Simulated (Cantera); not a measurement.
Charge: 1 mol CH3SiCl3, a varied amount of H2, equilibrated at 1.00 bar.

These are equilibrium values from Cantera (NASA tables, ideal gas, pure condensed phases), not measurements of a reactor. Candidate condensed phases: C, C6H6, C7H8, C8H18, Si, SiC; 109 gas species. The feed counts by its element totals alone. The tables' values for SiCl3 are old estimates. The numbers say what is thermodynamically allowed, not how fast it happens.

Stable condensed phases, one row left out:

```
T in K \ n(H2) in mol
          180  230  290  370  470  600  760  960 1200 1500
   2648     A    A    A    A    A    A    A    A    A    A
   2598     A    A    A    A    A    A    A    A    A    A
   2548     A    A    A    A    A    A    A    A    A    A
   2448     B    B    B    A    A    A    A    A    A    A
   2398     B    B    B    B    A    A    A    A    A    A
   2348     B    B    B    B    B    B    A    A    A    A
   2298     B    B    B    B    B    B    B    B    A    A
   2248     B    B    B    B    B    B    B    B    B    B
   2198     B    B    B    B    B    B    B    B    B    B
```

A: gas only; B: SiC.

Question: Give the row for 2498 K.

Answer: 180: SiC; 230: gas only; 290: gas only; 370: gas only; 470: gas only; 600: gas only; 760: gas only; 960: gas only; 1200: gas only; 1500: gas only.
